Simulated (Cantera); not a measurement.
What does this Cantera script print?

```python
import numpy as np
import cantera as ct

gas = ct.Solution("gri30.yaml")


def delay(T, t_max=10):
    gas.TPX = T, 110000, {'C2H4': 1, 'O2': 1.5, 'N2': 8.25}
    reactor = ct.IdealGasConstPressureReactor(gas, clone=False)
    net = ct.ReactorNet([reactor])
    net.rtol, net.atol = 1e-8, 1e-16
    while net.time < t_max:
        t_old, T_old = net.time, reactor.T
        net.step()
        if reactor.T > T + 400:  # ignition: a rise of 400 K
            return t_old + (T + 400 - T_old) / (reactor.T - T_old) * (net.time - t_old)
    return np.nan


taus = []
for T in [1373, 1448, 1523, 1598, 1673]:
    taus.append(delay(T))
    print(f"T0 = {T:6g} K   tau = {taus[-1]:.4e} s")

# d ln(tau) / d ln(k), from doubling and halving each rate constant
T, sens = 1448, []
for i in range(gas.n_reactions):
    gas.set_multiplier(2.0, i)
    up = delay(T)
    gas.set_multiplier(0.5, i)
    down = delay(T)
    gas.set_multiplier(1.0, i)
    sens.append((np.log(up / down) / np.log(4.0), gas.reaction(i).equation))
sens.sort(key=lambda x: -abs(x[0]))
print(f"sensitivities at {T} K")
for s, eq in sens[:10]:
    print(f"{s:8.3f}  {eq}")
```

Result:

```
T0 =   1373 K   tau = 6.0936e-05 s
T0 =   1448 K   tau = 3.9466e-05 s
T0 =   1523 K   tau = 2.8315e-05 s
T0 =   1598 K   tau = 2.1598e-05 s
T0 =   1673 K   tau = 1.7153e-05 s
sensitivities at 1448 K
  -0.709  C2H3 + O2 <=> CH2CHO + O
  -0.465  C2H4 + O <=> CH2CHO + H
   0.442  C2H3 + O2 <=> CH2O + HCO
   0.410  C2H4 + O <=> CH3 + HCO
  -0.397  H + O2 <=> O + OH
  -0.187  HCO + M <=> CO + H + M
   0.156  HCO + O2 <=> CO + HO2
  -0.125  C2H4 + OH <=> C2H3 + H2O
  -0.111  CH2CO + H (+M) <=> CH2CHO (+M)
  -0.081  C2H4 + H <=> C2H3 + H2
```

Computed with Cantera and GRI-Mech 3.0 (53 species, 325 reactions). GRI-Mech 3.0 was tuned for natural gas; its chemistry of ethylene as a main component is partial and can be far from experiment.
